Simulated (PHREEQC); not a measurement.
Part of a PHREEQC output (ion-association model, wateq4f.dat) (species under 1e-09 mol/kgw left out):

```
Initial solution 1.

-----------------------------Solution composition------------------------------

	Elements           Molality       Moles

	K                 3.900e-02   3.900e-02
	S(6)              3.900e-02   3.900e-02

----------------------------Description of solution----------------------------

                                       pH  =   1.731      Charge balance
                                       pe  =   4.000
                        Activity of water  =   0.998
                 Ionic strength (mol/kgw)  =   7.961e-02
                       Mass of water (kg)  =   1.000e+00
                 Total alkalinity (eq/kg)  =  -3.900e-02
                       Temperature (°C)  =  20.00
                  Electrical balance (eq)  =  -4.690e-13
 Percent error, 100*(Cat-|An|)/(Cat+|An|)  =  -0.00
                               Iterations  =   9
                                  Total H  = 1.110514e+02
                                  Total O  = 5.566222e+01

----------------------------Distribution of species----------------------------

                                               Log       Log       Log    mole V
   Species          Molality    Activity  Molality  Activity     Gamma  cm³/mol

   H+              2.221e-02   1.857e-02    -1.653    -1.731    -0.078      0.00
   H2O             5.551e+01   9.983e-01     1.744    -0.001     0.000     18.05
K             3.900e-02
   K+              3.709e-02   2.902e-02    -1.431    -1.537    -0.107     (0)
   KSO4-           1.906e-03   1.531e-03    -2.720    -2.815    -0.095     (0)
S(6)          3.900e-02
   SO4-2           2.031e-02   8.206e-03    -1.692    -2.086    -0.394     (0)
   HSO4-           1.679e-02   1.331e-02    -1.775    -1.876    -0.101     (0)
   KSO4-           1.906e-03   1.531e-03    -2.720    -2.815    -0.095     (0)

------------------------------Saturation indices-------------------------------

  Phase               SI** log IAP   log K(293 K,   1 atm)

  H2(g)           -11.46    -14.59   -3.13  H2
  H2O(g)           -1.64     -0.00    1.64  H2O
  O2(g)           -61.99    -64.84   -2.85  O2

**For a gas, SI = log10(fugacity). Fugacity = pressure * phi / 1 atm.
  For ideal gases, phi = 1.
```

What share of the S does its main species hold, and what mean charge does dissolved S carry?

SO4-2 holds 52 % of the S; over all its species the charge per S is -1.52.

No solid was allowed to form. Rows of some solids may be left out of the saturation table. The pe isn't typed and stays at its default of 4, so the indices of metals, sulfur and redox gases mean little.
